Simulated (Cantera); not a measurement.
A closed system holds: 1 mol SiCl4, 1.1 mol CH4, 16 mol H2.

Equilibrium computed with Cantera from the NASA thermochemical tables; the gas is ideal and each condensed phase is pure. Candidate condensed phases: C, C6H6, C7H8, C8H18, Si, SiC; 109 gas species. The tables' values for SiCl3 are old estimates. The numbers say what is thermodynamically allowed, not how fast it happens.

### Question
What condenses at these points (T in K, P in Pa): (2273, 100000); (2273, 200); (2273, 3200); (2073, 25000); (2273, 1600)?

### Answer
| T (K) | P in Pa | condensed phases | Si condensed (%) |
|---|---|---|---|
| 2273 | 100000 | C + SiC | 79.9 |
| 2273 | 200 | C | 0.0 |
| 2273 | 3200 | C + SiC | 71.2 |
| 2073 | 25000 | C + SiC | 86.3 |
| 2273 | 1600 | C + SiC | 62.3 |
